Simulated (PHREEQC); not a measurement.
Dissolve 0.0022 mol/kgw NaH2PO4, 0.046 mol/kgw NH3 and 0.0002 mol/kgw NaCl at 20 °C. It is in equilibrium with CO2 at log p = -3.4 (atm). Otherwise closed; pH follows from the charge balance.

Computed with PHREEQC (ion-association model, wateq4f.dat).

```yaml
pH: 9.37
ionic_strength: 0.0331 mol/kgw
total_alkalinity: 46.0 meq/kg
```

```csv
species,molality,activity,log γ
NH4+,0.0257,0.0218,-0.073
NH3,0.0203,0.0203,0.000
HCO3-,0.0178,0.0151,-0.070
CO3-2,0.00283,0.00149,-0.278
Na+,0.00233,0.00197,-0.072
HPO4-2,0.00218,0.00113,-0.284
Cl-,0.000200,0.000168,-0.076
NaCO3-,4.97e-5,4.24e-5,-0.070
OH-,1.89e-5,1.59e-5,-0.076
NaHCO3,1.67e-5,1.68e-5,0.003
CO2,1.55e-5,1.56e-5,0.003
H2PO4-,9.44e-6,8.04e-6,-0.070
NaHPO4-,5.13e-6,4.37e-6,-0.070
```

No solid was allowed to form. Complexes and solids missing from the database can't appear. Carbamate, which ammonia and carbonate form, is missing from the database. H3PO4, which wateq4f.dat lacks, is added to it with the constant of phreeqc.dat.
